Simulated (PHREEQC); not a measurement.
0.027 g of hydrous ferric oxide (600 m²/g; 0.2 weak and 0.005 strong sites per Fe, Dzombak-Morel constants, diffuse double layer) in 1 kg of water with 0.05 mol/kgw of an inert sodium salt and 0.00063 mmol/kgw NaAsO2, at 25 °C; the pH is set by adding NaOH or the inert anion's acid. No oxygen is let in. CO2 from the air is kept out. No solid was allowed to form.

Base run: PHREEQC, ion-association model, wateq4f.dat. Each further column changes one thing. The table gives As sorbed (%).

| pH | base | background salt from 0.05 to 0.005 mol/kgw | oxide from 0.027 to 0.14 g/kgw |
|---|---|---|---|
| 4 | 76.1 | 88.2 | 94.3 |
| 4.38 | 82.9 | ___ | 96.2 |
| 5.12 | 89.0 | ___ | 97.7 |
| 5.5 | 90.4 | 91.8 | 98.0 |
| 6.25 | 91.7 | 92.1 | 98.3 |
| 6.62 | 92.0 | ___ | 98.4 |
| 7.38 | 92.1 | 92.1 | 98.4 |
| 7.75 | 92.0 | 91.9 | 98.4 |
| 8.5 | 90.4 | 90.5 | 98.0 |
| 8.88 | 87.8 | 88.2 | 97.4 |
| 9.62 | 71.3 | ___ | ___ |
| 10 | 53.3 | 57.6 | 85.6 |

Problem. Fill in the missing entries.

Solution. 
- 4.38, background salt from 0.05 to 0.005 mol/kgw: 89.9
- 5.12, background salt from 0.05 to 0.005 mol/kgw: 91.5
- 6.62, background salt from 0.05 to 0.005 mol/kgw: 92.2
- 9.62, background salt from 0.05 to 0.005 mol/kgw: 73.8
- 9.62, oxide from 0.027 to 0.14 g/kgw: 92.8
